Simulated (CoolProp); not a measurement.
A single-stage vapour-compression cycle with acetone: evaporating at 308.15 K (dew point), condensing at 363.15 K (bubble point), superheat 0 K, subcooling 2 K, compressor efficiency 0.6, no pressure losses. Each further row changes one setting.

Computed with CoolProp (reference Helmholtz-energy equation of state, Lemmon 2006). It is a short technical equation, of lower accuracy than the large ones.

```csv
case,cooling COP,pressure ratio,discharge temperature (K),refrigerating effect (kJ/kg),volumetric capacity (kJ/m³)
as stated,2.89,6.14,407.9,405,441
evaporating temperature 313.15 K,3.28,5.05,402.5,410,538
condensing temperature 358.15 K,3.24,(withheld),(withheld),416,454
subcooling 7 K,2.98,6.14,407.9,416,454
superheat 10 K,2.89,6.14,(withheld),(withheld),440
compressor efficiency 0.5,(withheld),6.14,423.9,405,441
```

Some entries are withheld; supply them.


- condensing temperature 358.15 K, pressure ratio: 5.34
- condensing temperature 358.15 K, discharge temperature (K): 400.2
- superheat 10 K, discharge temperature (K): 419.1
- superheat 10 K, refrigerating effect (kJ/kg): 419
- compressor efficiency 0.5, cooling COP: 2.41
